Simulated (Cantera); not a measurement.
Input: 1 mol Ti(NMe2)4, 3.1 mol CH4, 20 mol N2, at 12000 Pa.

These are equilibrium values from Cantera (NASA tables, ideal gas, pure condensed phases), not measurements of a reactor. Candidate condensed phases: C, C6H6, C7H8, C8H18, Ti, TiC, TiN; 93 gas species. The feed counts by its element totals alone. TiN, TiC: taken at fixed stoichiometry. Condensed phases not in the tables: solid solutions among these carbides, nitrides and lower oxides. Rates play no part.

x: gas mole fraction; n: condensed amount in mol.

```csv
T (K),x N2,x H2,x HCN,x CH4,n C(graphite),n TiN(s),n TiC(s)
1025,0.543,0.456,3.81e-6,0.00183,11.0,1.00,0
1125,0.542,0.457,___,___,11.1,1.00,0
1225,0.542,0.458,4.87e-5,0.000330,11.1,1.00,0
1325,0.542,0.458,0.000130,0.000169,11.1,1.00,0
1425,0.541,0.458,0.000302,9.49e-5,11.1,1.00,0
1525,0.541,0.458,0.000626,5.74e-5,11.1,1.00,0
1625,0.541,0.458,0.00119,3.70e-5,11.0,1.00,0
1725,0.546,0.451,___,___,10.0,0,1.00
1825,0.545,0.450,0.00343,1.72e-5,9.95,0,1.00
```

**Question.** Fill in the missing entries.

**Answer.** 
- 1125, x HCN: 1.53e-5
- 1125, x CH4: 0.000724
- 1725, x HCN: 0.00208
- 1725, x CH4: 2.44e-5
